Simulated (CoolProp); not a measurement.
The fluid at 298.15 K and 2.91 MPa (liquid) is heated at constant pressure to 310.2 K. The same conditions are run with several fluids, on thermodynamics alone (safety and materials aside).

Values from CoolProp's reference Helmholtz-energy equation of state of each fluid (propyne: Polt 1992; n-hexane: Thol 2019; n-perfluorohexane: Gao 2022; R410A: Lemmon 2003; 1-butene: Lemmon 2005). The equations of Platzer and Polt are older, rougher fits. Blends and air are pseudo-pure fits.

```tsv
fluid	heat (kJ/kg)	final density (kg/m³)
propyne	28.3	…
n-hexane	…	647
n-perfluorohexane	12.7	1650
R410A	…	1000
1-butene	…	578
```

**Question.** What belongs in the gaps?

**Answer.** 
- propyne, final density (kg/m³): 596
- n-hexane, heat (kJ/kg): 27.6
- R410A, heat (kJ/kg): 20.9
- 1-butene, heat (kJ/kg): 27.9
